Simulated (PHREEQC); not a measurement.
**Reverse-osmosis permeate: speciation**

Model water analysis in mg/L, 25 °C, pH 6.04, pe 9.4: Na 4.44; K 1.28; Ca 3.43; Mg 4.25; Cl 11; S(6) as SO4 12.5; Alkalinity as HCO3 12.1; Cu(2) 0.0735; Ba 0.0123; Br 1.2; Pb 0.103.

Valence states are taken as typed.

Model: ion-association model, wateq4f.dat, run in PHREEQC.

Give the saturation index SI = log(IAP/K) of Anglesite (PbSO4), Cu(OH)2 (Cu(OH)2), before anything precipitates. Which could form?

Anglesite -2.68; Cu(OH)2 -2.63. All of them are undersaturated. (pH 6.04.)
